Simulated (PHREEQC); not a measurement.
# Acid mine or pickling water (model solution)

Model water analysis in mg/L, 62 °C, pH 3.98, pe 9.3: Na 37; K 38.3; Ca 206; Mg 15; Cl 123; S(6) as SO4 640; Fe(3) 55.6; Ba 1.07; Zn 1.08.

Valence states are taken as typed.

Model: ion-association model, phreeqc.dat, run in PHREEQC.

**Question.** Give the saturation index SI = log(IAP/K) of Jarosite-K (KFe3(SO4)2(OH)6), Hematite (Fe2O3), Barite (BaSO4), Goethite (FeOOH), Gypsum (CaSO4:2H2O), before anything precipitates. Which could form?

**Answer.** Jarosite-K +6.98; Hematite +16.77; Barite +1.39; Goethite +7.31; Gypsum -0.58. Supersaturated: Jarosite-K, Hematite, Barite, Goethite. (pH 3.98.)

Constants without temperature data keep their 25 °C values here.

A positive SI says that a solid can form, not how fast.
